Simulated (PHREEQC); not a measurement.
PHREEQC input (ion-association model, phreeqc.dat):

```
SOLUTION 1
  temp 30
  units mmol/kgw
  pH 7 charge
  F 15.9
  N(-3) 7.4
  Si 0.12
  B 0.095
  Cl 12
END
```

Output (species under 1e-10 mol/kgw left out):

```
Initial solution 1.

-----------------------------Solution composition------------------------------

	Elements           Molality       Moles

	B                 9.500e-05   9.500e-05
	Cl                1.200e-02   1.200e-02
	F                 1.590e-02   1.590e-02
	N(-3)             7.400e-03   7.400e-03
	Si                1.200e-04   1.200e-04

----------------------------Description of solution----------------------------

                                       pH  =   2.229      Charge balance
                                       pe  =   4.000
    Specific Conductance (µS/cm,  30°C)  = 3945
                        Density (g/cm³)  =   0.99600
                               Volume (L)  =   1.00490
                        Activity of water  =   0.999
                 Ionic strength (mol/kgw)  =   1.407e-02
                       Mass of water (kg)  =   1.000e+00
                 Total alkalinity (eq/kg)  =  -2.050e-02
                       Temperature (°C)  =  30.00
                  Electrical balance (eq)  =  -4.427e-16
 Percent error, 100*(Cat-|An|)/(Cat+|An|)  =  -0.00
                               Iterations  =  18
                                  Total H  = 1.110618e+02
                                  Total O  = 5.550622e+01

----------------------------Distribution of species----------------------------

                                               Log       Log       Log    mole V
   Species          Molality    Activity  Molality  Activity     Gamma  cm³/mol

   H+              6.550e-03   5.903e-03    -2.184    -2.229    -0.045      0.00
   H2O             5.551e+01   9.993e-01     1.744    -0.000     0.000     18.09
B             9.500e-05
   BF4-            9.120e-05   8.084e-05    -4.040    -4.092    -0.052     (0)
   BF3OH-          2.812e-06   2.492e-06    -5.551    -5.603    -0.052     (0)
   H3BO3           6.376e-07   6.397e-07    -6.195    -6.194     0.001     39.59
   BF2(OH)2-       3.501e-07   3.103e-07    -6.456    -6.508    -0.052     (0)
   BF(OH)3-        4.104e-10   3.637e-10    -9.387    -9.439    -0.052     (0)
Cl            1.200e-02
   Cl-             1.200e-02   1.062e-02    -1.921    -1.974    -0.053     18.27
F             1.590e-02
   HF              1.311e-02   1.315e-02    -1.882    -1.881     0.001     12.71
   F-              1.535e-03   1.357e-03    -2.814    -2.868    -0.054     -1.20
   SiF6-2          1.200e-04   7.497e-05    -3.921    -4.125    -0.204     43.17
   BF4-            9.120e-05   8.084e-05    -4.040    -4.092    -0.052     (0)
   HF2-            8.006e-05   7.096e-05    -4.097    -4.149    -0.052     22.34
   BF3OH-          2.812e-06   2.492e-06    -5.551    -5.603    -0.052     (0)
   BF2(OH)2-       3.501e-07   3.103e-07    -6.456    -6.508    -0.052     (0)
   BF(OH)3-        4.104e-10   3.637e-10    -9.387    -9.439    -0.052     (0)
N(-3)         7.400e-03
   NH4+            7.400e-03   6.511e-03    -2.131    -2.186    -0.056     18.17
   NH3             8.865e-10   8.894e-10    -9.052    -9.051     0.001     24.59
Si            1.200e-04
   SiF6-2          1.200e-04   7.497e-05    -3.921    -4.125    -0.204     43.17
   H4SiO4          1.023e-08   1.026e-08    -7.990    -7.989     0.001     51.69

------------------------------Saturation indices-------------------------------

  Phase               SI** log IAP   log K(303 K,   1 atm)

  Chalcedony       -4.49     -7.99   -3.49  SiO2
  H2(g)           -12.52    -15.63   -3.11  H2
  H2O(g)           -1.38     -0.00    1.38  H2O
  NH3(g)          -10.74     -9.05    1.69  NH3
  O2(g)           -56.61    -59.54   -2.93  O2
  Quartz           -4.08     -7.99   -3.91  SiO2
  SiO2(a)          -5.32     -7.99   -2.67  SiO2

**For a gas, SI = log10(fugacity). Fugacity = pressure * phi / 1 atm.
  For ideal gases, phi = 1.
```

This is a speciation only: nothing precipitates in the calculation. Species that the database lacks are ignored. SiF6-2 is the database's only silicon fluoride. Real BF4- forms and hydrolyses slowly; the run takes it at equilibrium. Rows of some solids may be left out of the saturation table. The pe isn't typed and stays at its default of 4, so the indices of metals, sulfur and redox gases mean little.
